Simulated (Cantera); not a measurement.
What does this Cantera script print?

```python
import numpy as np
import cantera as ct

gas_names = """
    O2 H2O
""".split()
cond_names = """
    Li(cr) Li(L) LiOH(s) LiOH(L)
""".split()


def load(file, names, dense=False):
    # The tables refer to 1 bar. Condensed volumes are neglected.
    table = {s.name: s for s in ct.Species.list_from_file(file)}
    out = []
    for n in names:
        d = dict(table[n].input_data)
        d["thermo"] = dict(d["thermo"], **{"reference-pressure": 1e5})
        if dense:
            d["equation-of-state"] = {"model": "constant-volume", "density": "1e6 g/cm^3"}
        out.append(ct.Species.from_dict(d))
    return out


species = {s.name: s for s in load("nasa_gas.yaml", gas_names) + load("nasa_condensed.yaml", cond_names)}
# Each term lists the table entries of one substance; the one whose range holds T is used.
reactions = {
    'O2(g) + 2 H2O(g) + 4 Li = 4 LiOH':
        [(-1, ['O2']), (-2, ['H2O']), (-4, ['Li(cr)', 'Li(L)']), (4, ['LiOH(s)', 'LiOH(L)'])],
}


def pick(names, T):
    return next(species[n] for n in names if species[n].thermo.min_temp <= T <= species[n].thermo.max_temp)


results = []
for label, terms in reactions.items():
    print(label)
    print("     T/K   dH/kJ  dS/(J/K)   dG/kJ   log10 K")
    for T in [423, 473, 523, 573, 623, 673]:
        used = [(nu, pick(names, T)) for nu, names in terms]
        dH = sum(nu * s.thermo.h(T) for nu, s in used) / 1e6
        dS = sum(nu * s.thermo.s(T) for nu, s in used) / 1e3
        dG = dH - T * dS / 1e3
        logK = -dG * 1e6 / (ct.gas_constant * T * np.log(10))
        results.append((label, T, dH, dS, dG, logK, [s.name for _, s in used]))
        print(f"{T:8g} {dH:8.1f} {dS:8.1f} {dG:8.1f} {logK:8.2f}")
```

It prints:

```
O2(g) + 2 H2O(g) + 4 Li = 4 LiOH
     T/K   dH/kJ  dS/(J/K)   dG/kJ   log10 K
     423  -1454.1   -522.2  -1233.2   152.29
     473  -1464.8   -545.7  -1206.7   133.26
     523  -1463.2   -542.4  -1179.5   117.80
     573  -1461.1   -538.5  -1152.5   105.06
     623  -1458.6   -534.4  -1125.7    94.38
     673  -1455.8   -530.0  -1099.1    85.30
```

Source: NASA polynomial tables (part measured, part estimated), evaluated in Cantera. Condensed species are held in their standard states even where they would react or evaporate.
